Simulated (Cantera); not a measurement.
Cantera with NASA thermochemical tables; ideal gases at 1 bar, condensed phases pure. Values are per mole of reaction as written; species without (g) are pure solids or liquids, kept so even where they would boil at 1 bar.

3 Al₂O(g) = O₃(g) + 6 Al, with ΔH° = 577.4 kJ and ΔS° = -348.0 J/K at 300 K.

### Question
How far is the shortcut ΔG° ≈ ΔH°(300 K) − T·ΔS°(300 K) from the full temperature-dependent value at 2398, 2423, 2448, 2473, 2498, 2523 K?

### Answer
```csv
T (K),shortcut (kJ),full (kJ),difference (kJ),difference in log10 K,condensed phases
2398,1412.0,1170.7,241.3,-5.26,Al(l)
2423,1420.7,1174.8,245.9,-5.30,Al(l)
2448,1429.4,1178.9,250.4,-5.34,Al(l)
2473,1438.1,1183.0,255.1,-5.39,Al(l)
2498,1446.8,1187.1,259.7,-5.43,Al(l)
2523,1455.5,1191.1,264.3,-5.47,Al(l)
```
The shortcut ignores heat capacities and the phase changes listed.
